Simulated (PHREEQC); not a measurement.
PHREEQC input (ion-association model, phreeqc.dat):

```
SOLUTION 1
  temp 25
  units mol/kgw
  pH 7 charge
  S(6) 0.2516
  Cu(2) 0.25
  B 0.036
END
```

Output (species under 1e-10 mol/kgw left out):

```
Initial solution 1.

-----------------------------Solution composition------------------------------

	Elements           Molality       Moles

	B                 3.600e-02   3.600e-02
	Cu(2)             2.500e-01   2.500e-01
	S(6)              2.516e-01   2.516e-01

----------------------------Description of solution----------------------------

                                       pH  =   3.153      Charge balance
                                       pe  =   4.000
    Specific Conductance (µS/cm,  25°C)  = 16514
                        Density (g/cm³)  =   1.03688
                               Volume (L)  =   1.00521
                        Activity of water  =   0.993
                 Ionic strength (mol/kgw)  =   4.668e-01
                       Mass of water (kg)  =   1.000e+00
                 Total alkalinity (eq/kg)  =  -3.200e-03
                       Temperature (°C)  =  25.00
                  Electrical balance (eq)  =   8.042e-12
 Percent error, 100*(Cat-|An|)/(Cat+|An|)  =   0.00
                               Iterations  =  14
                                  Total H  = 1.111236e+02
                                  Total O  = 5.662062e+01

----------------------------Distribution of species----------------------------

                                               Log       Log       Log    mole V
   Species          Molality    Activity  Molality  Activity     Gamma  cm³/mol

   H+              9.163e-04   7.025e-04    -3.038    -3.153    -0.115      0.00
   H2O             5.551e+01   9.931e-01     1.744    -0.003     0.000     18.07
B             3.600e-02
   H3BO3           3.600e-02   4.009e-02    -1.444    -1.397     0.047     39.23
   H2BO3-          4.487e-08   3.283e-08    -7.348    -7.484    -0.136     (0)
Cu(2)         2.500e-01
   CuSO4           1.334e-01   1.485e-01    -0.875    -0.828     0.047     13.09
   Cu+2            1.166e-01   2.971e-02    -0.933    -1.527    -0.594    -25.47
   CuOH+           6.409e-07   4.200e-07    -6.193    -6.377    -0.184     (0)
   Cu2(OH)2+2      2.691e-07   7.717e-08    -6.570    -7.113    -0.542     (0)
   Cu(OH)2         1.114e-09   1.240e-09    -8.953    -8.906     0.047     (0)
S(6)          2.516e-01
   CuSO4           1.334e-01   1.485e-01    -0.875    -0.828     0.047     13.09
   SO4-2           1.160e-01   2.448e-02    -0.936    -1.611    -0.675     16.97
   HSO4-           2.285e-03   1.672e-03    -2.641    -2.777    -0.136     40.85

------------------------------Saturation indices-------------------------------

  Phase               SI** log IAP   log K(298 K,   1 atm)

  H2(g)           -14.36    -17.46   -3.10  H2
  H2O(g)           -1.51     -0.00    1.50  H2O
  O2(g)           -54.58    -57.47   -2.89  O2

**For a gas, SI = log10(fugacity). Fugacity = pressure * phi / 1 atm.
  For ideal gases, phi = 1.
```

Precipitation was switched off in this run. Complexes and solids missing from the database can't appear. Rows of some solids may be left out of the saturation table. The pe isn't typed and stays at its default of 4, so the indices of metals, sulfur and redox gases mean little.
